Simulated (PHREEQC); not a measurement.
Model water analysis in mmol/kgw, 60 °C, pH 7.65:

| constituent | mmol/kgw |
|---|---|
| Na | 78.8 |
| K | 4.44 |
| Ca | 0.117 |
| Mg | 2.54 |
| Cl | 59.7 |
| S(6) | 16.2 |
| Alkalinity (meq/kgw) | 0.0507 |
| Ba | 0.02 |

Valence states are taken as typed.

The numbers come from PHREEQC with the Pitzer model, pitzer.dat.

Question: Give the saturation index SI = log(IAP/K) of Halite (NaCl), Sylvite (KCl), Glauberite (Na2Ca(SO4)2), Gypsum (CaSO4:2H2O), before anything precipitates. Which could form?

Answer: Halite -4.19; Sylvite -5.01; Glauberite -5.85; Gypsum -2.19. All of them are undersaturated. (pH 7.65.)

Constants without temperature data keep their 25 °C values here.
